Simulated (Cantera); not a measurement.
Standard-state values (1 bar) from the NASA 1993 polynomials, evaluated with Cantera. Values are per mole of reaction as written; species without (g) are pure solids or liquids, kept so even where they would boil at 1 bar.

2 LiOH → H2O(g) + O(g) + 2 Li

| T (K) | ΔH° (kJ) | ΔS° (J/K) | ΔG° (kJ) | log10 K | condensed phases |
|---|---|---|---|---|---|
| 300 | 977.2 | 322.3 | 880.6 | -153.32 | LiOH(s), Li(s) |
| 773 | ___ | ___ | ___ | ___ | LiOH(l), Li(l) |
| 848 | ___ | ___ | ___ | ___ | LiOH(l), Li(l) |
| 923 | 925.5 | 257.4 | 687.9 | -38.93 | LiOH(l), Li(l) |
| 998 | ___ | ___ | ___ | ___ | LiOH(l), Li(l) |
| 1073 | 917.3 | 249.2 | 649.9 | -31.64 | LiOH(l), Li(l) |

### Question
Fill in the missing entries.

### Answer

- 773, ΔH° (kJ): 933.9
- 773, ΔS° (J/K): 267.3
- 773, ΔG° (kJ): 727.2
- 773, log10 K: -49.14
- 848, ΔH° (kJ): 929.6
- 848, ΔS° (J/K): 262.1
- 848, ΔG° (kJ): 707.4
- 848, log10 K: -43.57
- 998, ΔH° (kJ): 921.4
- 998, ΔS° (J/K): 253.1
- 998, ΔG° (kJ): 668.7
- 998, log10 K: -35.00
